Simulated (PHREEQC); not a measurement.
PHREEQC input (ion-association model, phreeqc.dat):

```
SOLUTION 1
  temp 25
  units mmol/kgw
  pH 7 charge
  Cl 7.8
  S(6) 2.3
  Zn 2.3
  Mg 3.4
END
```

Output (species under 1e-08 mol/kgw left out):

```
Initial solution 1.

-----------------------------Solution composition------------------------------

	Elements           Molality       Moles

	Cl                7.800e-03   7.800e-03
	Mg                3.400e-03   3.400e-03
	S(6)              2.300e-03   2.300e-03
	Zn                2.300e-03   2.300e-03

----------------------------Description of solution----------------------------

                                       pH  =   3.087      Charge balance
                                       pe  =   4.000
    Specific Conductance (µS/cm,  25°C)  = 1491
                        Density (g/cm³)  =   0.99771
                               Volume (L)  =   1.00303
                        Activity of water  =   1.000
                 Ionic strength (mol/kgw)  =   1.753e-02
                       Mass of water (kg)  =   1.000e+00
                 Total alkalinity (eq/kg)  =  -1.000e-03
                       Temperature (°C)  =  25.00
                  Electrical balance (eq)  =   3.078e-15
 Percent error, 100*(Cat-|An|)/(Cat+|An|)  =   0.00
                               Iterations  =   6
                                  Total H  = 1.110134e+02
                                  Total O  = 5.551542e+01

----------------------------Distribution of species----------------------------

                                               Log       Log       Log    mole V
   Species          Molality    Activity  Molality  Activity     Gamma  cm³/mol

   H+              9.157e-04   8.189e-04    -3.038    -3.087    -0.049      0.00
   H2O             5.551e+01   9.997e-01     1.744    -0.000     0.000     18.07
Cl            7.800e-03
   Cl-             7.774e-03   6.802e-03    -2.109    -2.167    -0.058     18.17
   ZnCl+           2.520e-05   2.208e-05    -4.599    -4.656    -0.058    -13.89
   ZnCl2           1.566e-07   1.572e-07    -6.805    -6.803     0.002    102.03
Mg            3.400e-03
   Mg+2            3.003e-03   1.832e-03    -2.522    -2.737    -0.214    -21.53
   MgSO4           3.973e-04   3.989e-04    -3.401    -3.399     0.002      5.84
S(6)          2.300e-03
   SO4-2           1.550e-03   9.286e-04    -2.810    -3.032    -0.223     14.89
   MgSO4           3.973e-04   3.989e-04    -3.401    -3.399     0.002      5.84
   ZnSO4           2.614e-04   2.625e-04    -3.583    -3.581     0.002     21.71
   HSO4-           8.429e-05   7.393e-05    -4.074    -4.131    -0.057     40.37
   Zn(SO4)2-2      3.348e-06   1.981e-06    -5.475    -5.703    -0.228    -12.63
Zn            2.300e-03
   Zn+2            2.010e-03   1.206e-03    -2.697    -2.919    -0.222    -25.06
   ZnSO4           2.614e-04   2.625e-04    -3.583    -3.581     0.002     21.71
   ZnCl+           2.520e-05   2.208e-05    -4.599    -4.656    -0.058    -13.89
   Zn(SO4)2-2      3.348e-06   1.981e-06    -5.475    -5.703    -0.228    -12.63
   ZnCl2           1.566e-07   1.572e-07    -6.805    -6.803     0.002    102.03

------------------------------Saturation indices-------------------------------

  Phase               SI** log IAP   log K(298 K,   1 atm)

  H2(g)           -14.22    -17.32   -3.10  H2
  H2O(g)           -1.50     -0.00    1.50  H2O
  O2(g)           -54.84    -57.73   -2.89  O2
  Zn(OH)2(e)       -8.25      3.25   11.50  Zn(OH)2

**For a gas, SI = log10(fugacity). Fugacity = pressure * phi / 1 atm.
  For ideal gases, phi = 1.
```

Precipitation was switched off in this run. Rows of some solids may be left out of the saturation table. The pe isn't typed and stays at its default of 4, so the indices of metals, sulfur and redox gases mean little.
